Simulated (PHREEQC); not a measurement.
Part of a PHREEQC output (ion-association model, phreeqc.dat) (species under 1e-09 mol/kgw left out):

```
Initial solution 1.

-----------------------------Solution composition------------------------------

	Elements           Molality       Moles

	Cl                5.000e-03   5.000e-03
	Na                7.000e-05   7.000e-05
	S(6)              3.500e-05   3.500e-05

----------------------------Description of solution----------------------------

                                       pH  =   2.331      Charge balance
                                       pe  =   4.000
    Specific Conductance (µS/cm,   8°C)  = 1292
                        Density (g/cm³)  =   0.99997
                               Volume (L)  =   1.00022
                        Activity of water  =   1.000
                 Ionic strength (mol/kgw)  =   5.091e-03
                       Mass of water (kg)  =   1.000e+00
                 Total alkalinity (eq/kg)  =  -5.000e-03
                       Temperature (°C)  =   7.70
                  Electrical balance (eq)  =   4.379e-12
 Percent error, 100*(Cat-|An|)/(Cat+|An|)  =   0.00
                               Iterations  =   9
                                  Total H  = 1.110174e+02
                                  Total O  = 5.550636e+01

----------------------------Distribution of species----------------------------

                                               Log       Log       Log    mole V
   Species          Molality    Activity  Molality  Activity     Gamma  cm³/mol

   H+              4.993e-03   4.667e-03    -2.302    -2.331    -0.029      0.00
   H2O             5.551e+01   9.998e-01     1.744    -0.000     0.000     18.02
Cl            5.000e-03
   Cl-             5.000e-03   4.639e-03    -2.301    -2.334    -0.033     17.23
Na            7.000e-05
   Na+             6.999e-05   6.503e-05    -4.155    -4.187    -0.032     -2.63
   NaSO4-          6.478e-09   6.026e-09    -8.189    -8.220    -0.031     14.23
S(6)          3.500e-05
   SO4-2           2.783e-05   2.077e-05    -4.555    -4.683    -0.127     11.24
   HSO4-           7.164e-06   6.651e-06    -5.145    -5.177    -0.032     38.62
   NaSO4-          6.478e-09   6.026e-09    -8.189    -8.220    -0.031     14.23

------------------------------Saturation indices-------------------------------

  Phase               SI** log IAP   log K(280 K,   1 atm)

  H2(g)           -12.69    -15.73   -3.05  H2
  H2O(g)           -1.98     -0.00    1.98  H2O
  Halite           -8.08     -6.52    1.56  NaCl
  O2(g)           -64.10    -66.84   -2.74  O2

**For a gas, SI = log10(fugacity). Fugacity = pressure * phi / 1 atm.
  For ideal gases, phi = 1.
```

Q: What share of the S does its main species hold, and what mean charge does dissolved S carry?

A: SO4-2 holds 80 % of the S; over all its species the charge per S is -1.80.

No solid was allowed to form. Away from 25 °C the constants follow the database's enthalpies or fits; those with neither stay at their 25 °C values. Rows of some solids may be left out of the saturation table. The pe isn't typed and stays at its default of 4, so the indices of metals, sulfur and redox gases mean little. Solids whose constants lack an enthalpy keep their 25 °C log K in the table.
